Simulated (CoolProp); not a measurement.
The fluid at 522.68 K and 2.12 MPa flows at 0.19 m/s in a round tube of 12.7 mm bore and 15 µm roughness, fully developed (64/Re and Nu = 3.66 if laminar; Colebrook and Gnielinski if turbulent). The same conditions are run with several fluids, on thermodynamics alone (safety and materials aside).

Values from CoolProp's reference Helmholtz-energy equation of state of each fluid (n-octane: Beckmüller 2019; p-xylene: Zhou 2012; n-dodecane: Lemmon 2004; n-decane: Lemmon 2006; o-xylene: Zhou 2012).

```json
[
 {"fluid": "n-octane", "Reynolds number": "14300", "Darcy friction factor": "0.0302", "pressure drop (Pa/m)": "20.0", "heat-transfer coefficient (W/(m² K))": "497", "mass flow (kg/h)": "40.4"},
 {"fluid": "p-xylene", "Reynolds number": "14400", "Darcy friction factor": "0.0302", "pressure drop (Pa/m)": "26.9", "heat-transfer coefficient (W/(m² K))": "560", "mass flow (kg/h)": "54.5"},
 {"fluid": "n-dodecane", "Reynolds number": "8580", "Darcy friction factor": "0.0338", "pressure drop (Pa/m)": "27.3", "heat-transfer coefficient (W/(m² K))": "456", "mass flow (kg/h)": "49.3"},
 {"fluid": "n-decane", "Reynolds number": "10200", "Darcy friction factor": "0.0325", "pressure drop (Pa/m)": "24.6", "heat-transfer coefficient (W/(m² K))": "472", "mass flow (kg/h)": "46.2"},
 {"fluid": "o-xylene", "Reynolds number": "12000", "Darcy friction factor": "0.0313", "pressure drop (Pa/m)": "29.2", "heat-transfer coefficient (W/(m² K))": "512", "mass flow (kg/h)": "56.9"}
]
```

Transport values come from each fluid's own correlations.
